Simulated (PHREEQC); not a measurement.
Dissolve 0.0035 mol/kgw HF, 0.011 mol/kgw NH4F and 0.0006 mol/kgw (NH4)2SiF6 at 60 °C. Closed to the air; pH follows from the charge balance.

Equilibrium calculation in PHREEQC: ion-association model, phreeqc.dat.

Question: Give the saturation index SI = log(IAP/K) of Chalcedony (SiO2), SiO2(a) (SiO2), Quartz (SiO2), before anything precipitates. Which could form?

Answer: Chalcedony -1.38; SiO2(a) -2.12; Quartz -1.05. All of them are undersaturated. (pH 3.93.)

Away from 25 °C the constants follow the database's enthalpies or fits; those with neither stay at their 25 °C values. SiF6-2 is the database's only silicon fluoride.

A positive SI says that a solid can form, not how fast.
